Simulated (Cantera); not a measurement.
Cantera with NASA thermochemical tables; ideal gases at 1 bar, condensed phases pure. Values are per mole of reaction as written; species without (g) are pure solids or liquids, kept so even where they would boil at 1 bar.

Mg + Cl2(g) = MgCl2

| T (K) | ΔH° (kJ) | ΔS° (J/K) | ΔG° (kJ) | log10 K |
|---|---|---|---|---|
| 1150 | -593.6 | -111.1 | -465.9 | 21.16 |
| 1200 | (withheld) | (withheld) | (withheld) | (withheld) |
| 1250 | -591.6 | -109.4 | -454.9 | 19.01 |
| 1300 | -590.6 | -108.6 | -449.4 | 18.06 |
| 1350 | (withheld) | (withheld) | (withheld) | (withheld) |
| 1400 | -588.6 | -107.1 | -438.7 | 16.37 |
| 1450 | -587.6 | -106.4 | -433.3 | 15.61 |

**Question.** Some entries are withheld; supply them.

**Answer.** 
- 1200, ΔH° (kJ): -592.6
- 1200, ΔS° (J/K): -110.2
- 1200, ΔG° (kJ): -460.4
- 1200, log10 K: 20.04
- 1350, ΔH° (kJ): -589.6
- 1350, ΔS° (J/K): -107.8
- 1350, ΔG° (kJ): -444.0
- 1350, log10 K: 17.18
